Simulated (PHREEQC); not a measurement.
Arsenic or selenium liquor: speciation

Consider water at 20 °C with 0.058 mol/kgw H3AsO4, 0.013 mol/kgw NH3 and 0.0014 mol/kgw FeCl3. Closed to the air; pH follows from the charge balance.

Model: ion-association model, wateq4f.dat, run in PHREEQC.

Q: Give the saturation index SI = log(IAP/K) of Hematite (Fe2O3), Scorodite (FeAsO4:2H2O), Fe(OH)3(a) (Fe(OH)3), before anything precipitates. Which could form?

A: Hematite +8.78; Scorodite +0.22; Fe(OH)3(a) -2.31. Supersaturated: Hematite, Scorodite. (pH 2.03.)

The database's scorodite may be far more soluble than the real mineral, and it has no iron arsenate complexes; the constant wasn't checked at its source.

A positive SI says that a solid can form, not how fast.
